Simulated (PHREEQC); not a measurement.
Model water analysis in mg/L, 25 °C, pH 2.16, pe 11.6:

```
constituent    mg/L
-----------  ------
Na             3.09
K             0.226
Ca             87.4
Mg             15.6
Cl             60.8
S(6) as SO4     855
B            0.0943
Sr             0.99
```

Valence states are taken as typed.

The numbers come from PHREEQC with the ion-association model, wateq4f.dat.

Problem. Give the saturation index SI = log(IAP/K) of Celestite (SrSO4), Epsomite (MgSO4:7H2O), Gypsum (CaSO4:2H2O), before anything precipitates. Which could form?

Solution. Celestite -1.18; Epsomite -3.94; Gypsum -0.95. All of them are undersaturated. (pH 2.16.)
